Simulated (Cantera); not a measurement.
Mixture: C2H4 : O2 : N2 = 1 : 1.5 : 5.64 (molar parts), at 750 Torr, adiabatic and at constant pressure. Ignition delay is the time to a rise of 400 K.

Computed with Cantera and GRI-Mech 3.0 (53 species, 325 reactions). GRI-Mech 3.0 was tuned for natural gas; its chemistry of ethylene as a main component is partial and can be far from experiment.

**Question.** Predict: delay at 1075 K; delay at 1175 K; delay at 1275 K; delay at 1375 K; delay at 1475 K; delay at 1575 K; apparent activation energy between 1375 and 1575 K.

**Answer.** 
```json
{
 "delay at 1075 K": "25.9 ms",
 "delay at 1175 K": "1.09 ms",
 "delay at 1275 K": "0.140 ms",
 "delay at 1375 K": "53.8 µs",
 "delay at 1475 K": "30.5 µs",
 "delay at 1575 K": "20.2 µs",
 "apparent activation energy between 1375 and 1575 K": "88 kJ/mol"
}
```
